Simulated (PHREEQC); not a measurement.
A PHREEQC input (ion-association model, wateq4f.dat):

```
SOLUTION 1
  temp 69
  units M
  pH 5.89
  pe 11.7
  Na 4.2
  K 0.497
  Ca 1.96
  Mg 0.167
  Cl 1.49
  S(6) 0.749 as SO4
  Alkalinity 14.8 as HCO3
  Sr 0.203
  Pb 0.0225
  Ni 0.0204
END
USE solution 1
EQUILIBRIUM_PHASES 1
  Celestite 0 0
  CO2(g) -2 10
END
```

It stops with these messages:

```
ERROR: Calculations terminating due to input errors.
```

The fault: a unit that the program doesn't know. The line should read `units mg/L` where the input has `units M`. With the mend the run ends at pH 6.52 and ionic strength 0.000371 mol/kgw.
